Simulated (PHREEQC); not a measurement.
PHREEQC input (ion-association model, wateq4f.dat):

```
SOLUTION_SPECIES
  PO4-3 + 3H+ = H3PO4  # constants of phreeqc.dat
    -log_k 21.721
    -delta_h -10.1 kJ
SOLUTION 1
  temp 10
  units mol/kgw
  pH 7 charge
  P 0.26
  K 0.26
  C(4) 0.0004
  Na 0.0008
END
```

Output (species under 1e-10 mol/kgw left out):

```
Initial solution 1.

-----------------------------Solution composition------------------------------

	Elements           Molality       Moles

	C(4)              4.000e-04   4.000e-04
	K                 2.600e-01   2.600e-01
	Na                8.000e-04   8.000e-04
	P                 2.600e-01   2.600e-01

----------------------------Description of solution----------------------------

                                       pH  =   4.527      Charge balance
                                       pe  =   4.000
                        Activity of water  =   0.991
                 Ionic strength (mol/kgw)  =   2.620e-01
                       Mass of water (kg)  =   1.000e+00
                 Total alkalinity (eq/kg)  =   8.000e-04
                       Total CO2 (mol/kg)  =   4.000e-04
                       Temperature (°C)  =  10.00
                  Electrical balance (eq)  =  -1.443e-09
 Percent error, 100*(Cat-|An|)/(Cat+|An|)  =  -0.00
                               Iterations  =  10
                                  Total H  = 1.115316e+02
                                  Total O  = 5.654702e+01

----------------------------Distribution of species----------------------------

                                               Log       Log       Log    mole V
   Species          Molality    Activity  Molality  Activity     Gamma  cm³/mol

   H+              3.755e-05   2.970e-05    -4.425    -4.527    -0.102      0.00
   OH-             1.414e-10   9.761e-11    -9.850   -10.011    -0.161     (0)
   H2O             5.551e+01   9.911e-01     1.744    -0.004     0.000     18.02
C(4)          4.000e-04
   CO2             3.935e-04   4.179e-04    -3.405    -3.379     0.026     (0)
   HCO3-           6.533e-06   4.798e-06    -5.185    -5.319    -0.134     (0)
   NaHCO3          1.495e-09   1.588e-09    -8.825    -8.799     0.026     (0)
K             2.600e-01
   K+              2.598e-01   1.810e-01    -0.585    -0.742    -0.157     (0)
   KHPO4-          1.742e-04   1.279e-04    -3.759    -3.893    -0.134     (0)
Na            8.000e-04
   Na+             7.994e-04   5.883e-04    -3.097    -3.230    -0.133     (0)
   NaHPO4-         5.660e-07   4.157e-07    -6.247    -6.381    -0.134     (0)
   NaHCO3          1.495e-09   1.588e-09    -8.825    -8.799     0.026     (0)
P             2.600e-01
   H2PO4-          2.579e-01   1.894e-01    -0.589    -0.723    -0.134     (0)
   HPO4-2          1.302e-03   3.624e-04    -2.885    -3.441    -0.556     (0)
   H3PO4           6.460e-04   6.862e-04    -3.190    -3.164     0.026     (0)
   KHPO4-          1.742e-04   1.279e-04    -3.759    -3.893    -0.134     (0)
   NaHPO4-         5.660e-07   4.157e-07    -6.247    -6.381    -0.134     (0)

------------------------------Saturation indices-------------------------------

  Phase               SI** log IAP   log K(283 K,   1 atm)

  CO2(g)           -2.11     -3.38   -1.27  CO2
  H2(g)           -17.05    -20.14   -3.08  H2
  H2O(g)           -1.92     -0.00    1.92  H2O
  Nahcolite        -7.86     -8.55   -0.69  NaHCO3
  Natron          -15.86    -17.78   -1.92  Na2CO3:10H2O
  O2(g)           -54.45    -57.21   -2.77  O2
  Thermonatrite   -17.98    -17.74    0.23  Na2CO3:H2O
  Trona           -26.20    -26.30   -0.10  NaHCO3:Na2CO3:2H2O

**For a gas, SI = log10(fugacity). Fugacity = pressure * phi / 1 atm.
  For ideal gases, phi = 1.
```

No solid was allowed to form. Complexes and solids missing from the database can't appear. H3PO4, which wateq4f.dat lacks, is added to it with the constant of phreeqc.dat. Constants without temperature data keep their 25 °C values here. Rows of some solids may be left out of the saturation table. The pe isn't typed and stays at its default of 4, so the indices of metals, sulfur and redox gases mean little. Solids whose constants lack an enthalpy keep their 25 °C log K in the table.
